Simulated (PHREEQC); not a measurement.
PHREEQC input (ion-association model, phreeqc.dat):

```
SOLUTION 1
  temp 80
  units mmol/kgw
  pH 7 charge
END
USE solution 1
INCREMENTAL_REACTIONS true
KINETICS 1
  Quartz
    -formula SiO2
    -m0 0.11
    -parms 1.5 1
  -steps 2.5e+06 2.5e+06 2.5e+06 2.5e+06 2.5e+06 2.5e+06 2.5e+06 2.5e+06 2.5e+06 2.5e+06 2.5e+06 2.5e+06 2.5e+06 2.5e+06 2.5e+06 2.5e+06
  -cvode true
EQUILIBRIUM_PHASES 1
  CO2(g) -0.5 10
  O2(g) -0.68 10
SELECTED_OUTPUT 1
  -reset false
  -pH true
  -pe true
  -ionic_strength true
  -water true
  -kinetic_reactants Quartz
  -totals C Si C(-4) C(4)
  -molalities H+ H4SiO4 CO3-2 OH- O2 HCO3- CO2 (CO2)2 H3SiO4- H2SiO4-2
  -saturation_indices Quartz SiO2(a)
PRINT
  -reset false
END
```

Selected output (columns that matter, 9 of 16 rows; time (s) added in front):

```
time (s)	mu	Si	m_H+	m_H4SiO4	si_Quartz	si_SiO2(a)	k_Quartz	dk_Quartz
2.5e+06	4.3157e-05	2.3853e-06	4.3157e-05	2.3852e-06	-2.3258	-3.2925	0.11	-2.3853e-06
7.5e+06	4.3157e-05	7.122e-06	4.3157e-05	7.1219e-06	-1.8507	-2.8174	0.10999	-2.3627e-06
1.25e+07	4.3158e-05	1.1814e-05	4.3157e-05	1.1814e-05	-1.6309	-2.5976	0.10999	-2.3404e-06
1.75e+07	4.3158e-05	1.6461e-05	4.3157e-05	1.6461e-05	-1.4868	-2.4535	0.10998	-2.3183e-06
2.25e+07	4.3158e-05	2.1065e-05	4.3157e-05	2.1065e-05	-1.3797	-2.3464	0.10998	-2.2963e-06
2.5e+07	4.3158e-05	2.3351e-05	4.3157e-05	2.335e-05	-1.335	-2.3017	0.10998	-2.2855e-06
3e+07	4.3158e-05	2.7889e-05	4.3157e-05	2.7889e-05	-1.2579	-2.2246	0.10997	-2.2639e-06
3.5e+07	4.3158e-05	3.2385e-05	4.3158e-05	3.2384e-05	-1.193	-2.1597	0.10997	-2.2425e-06
4e+07	4.3158e-05	3.6838e-05	4.3158e-05	3.6837e-05	-1.137	-2.1037	0.10996	-2.2213e-06
```

Complexes and solids missing from the database can't appear. At this temperature some constants are extrapolated from 25 °C, and those without enthalpy data are left unchanged.
